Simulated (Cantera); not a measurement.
An isothermal, constant-pressure homogeneous reactor starts with C₂H₆ : O₂ : N₂ = 0.01 : 0.013 : 1 (molar parts), equivalence ratio 2.7, at 1325 K and 10.0 bar. Integrator tolerance rtol = 1e-08.

Detailed kinetics in Cantera: GRI-Mech 3.0 (53 species, 325 reactions).

Question: What does this change do: O2 0.013 to 0.0055 parts?

Answer: 
```
quantity                                            before                                     after
-----------------  ---------------------------------------  ----------------------------------------
x(C₂H₆) at 30.0 s   1.33e-6 (gas-phase equilibrium <1e-12)   3.31e-6 (gas-phase equilibrium 5.84e-7)
x(O₂) at 30.0 s      <1e-12 (gas-phase equilibrium <1e-12)     <1e-12 (gas-phase equilibrium <1e-12)
x(C₂H₄) at 30.0 s  0.000301 (gas-phase equilibrium <1e-12)  0.000773 (gas-phase equilibrium 7.33e-5)
x(CH₂) at 30.0 s   1.80e-12 (gas-phase equilibrium <1e-12)   2.83e-12 (gas-phase equilibrium <1e-12)
x(H₂) at 30.0 s      0.0125 (gas-phase equilibrium 0.0244)     0.0116 (gas-phase equilibrium 0.0203)
x(CO) at 30.0 s     0.00997 (gas-phase equilibrium 0.0175)    0.00584 (gas-phase equilibrium 0.0106)
```
GRI-Mech 3.0 stops at C3 and has no aromatics, soot or wall deposition, so with more carbon than oxygen in the feed, carbon stays in small species such as C2H2 where larger ones or solid carbon would form.

Question: What does this change do: N2 1 to 2.3 parts?

Answer: 
```csv
quantity,before,after
x(C₂H₆) at 30.0 s,1.33e-6 (gas-phase equilibrium <1e-12),2.31e-7 (gas-phase equilibrium <1e-12)
x(O₂) at 30.0 s,<1e-12 (gas-phase equilibrium <1e-12),<1e-12 (gas-phase equilibrium <1e-12)
x(C₂H₄) at 30.0 s,0.000301 (gas-phase equilibrium <1e-12),9.54e-5 (gas-phase equilibrium <1e-12)
x(CH₂) at 30.0 s,1.80e-12 (gas-phase equilibrium <1e-12),1.51e-12 (gas-phase equilibrium <1e-12)
x(H₂) at 30.0 s,0.0125 (gas-phase equilibrium 0.0244),0.00601 (gas-phase equilibrium 0.0109)
x(CO) at 30.0 s,0.00997 (gas-phase equilibrium 0.0175),0.00457 (gas-phase equilibrium 0.00780)
```
